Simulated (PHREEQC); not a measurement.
Make-up at 20 °C: 0.91 mol LiCl, 0.051 mol BaCl2 and 2.3 mol MgCl2 per kg of water. Closed to the air; pH follows from the charge balance.

Computed with PHREEQC (Pitzer model, pitzer.dat).

### Question
Give the saturation index SI = log(IAP/K) of Bischofite (MgCl2:6H2O), MgCl2_4H2O (MgCl2:4H2O), before anything precipitates. Which could form?

### Answer
Bischofite -2.66; MgCl2_4H2O -4.83. All of them are undersaturated.
